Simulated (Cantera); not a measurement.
**Equilibrium for silicates and aluminates: Al2O3 + MgO + H2O**

Input: 1 mol Al2O3, 0.32 mol MgO, 8.4 mol H2O, equilibrated at 1398.15 K and 7.50 Torr.

These are equilibrium values from Cantera (NASA tables, ideal gas, pure condensed phases), not measurements of a reactor. Candidate condensed phases: Al, Al2O3, H2O, Mg, MgAl2O4, MgO, Mg(OH)2; 25 gas species. Mutual solubility and eutectic melting of coexisting phases are not modelled. Condensed phases not in the tables: alloys, solid solutions and most ternary compounds. Rates play no part.

| Property | Result |
|---|---|
| x(H2O) | 0.999 |
| x(H2) | 0.000346 |
| x(O2) | 0.000161 |
| x(OH) | 5.02e-5 |
| n(Al2O3(s)) | 0.680 mol |
| n(MgAl2O4(s)) | 0.320 mol |
| gas amount | 8.402 mol |
| log10 activity of Mg(l) (absent) | -15.18 |
| log10 activity of Al(l) (absent) | -18.62 |
